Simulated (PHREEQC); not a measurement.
Dissolve 0.22 mol SrCl2, 0.14 mol Na2SO4 and 0.000103 mol KCl per kg of water at 64 °C. Closed to the air; pH follows from the charge balance.

All values are PHREEQC results (ion-association model, phreeqc.dat), not measurements.

No solid was allowed to form.

Question: Order these S species by the share of S that they hold, largest first: SO4-2, NaSO4-, SrSO4.

Answer: SrSO4 (49 %), SO4-2 (40 %), NaSO4- (11 %)

The ionic strength is 0.775 mol/kgw. The solution is supersaturated, for example in Celestite, so a real one may precipitate; this is no full list. Caution: at this ionic strength the ion-association model is outside its range; a Pitzer model would be the better tool where its parameters exist. Species that the database lacks are ignored. At this temperature some constants are extrapolated from 25 °C, and those without enthalpy data are left unchanged.
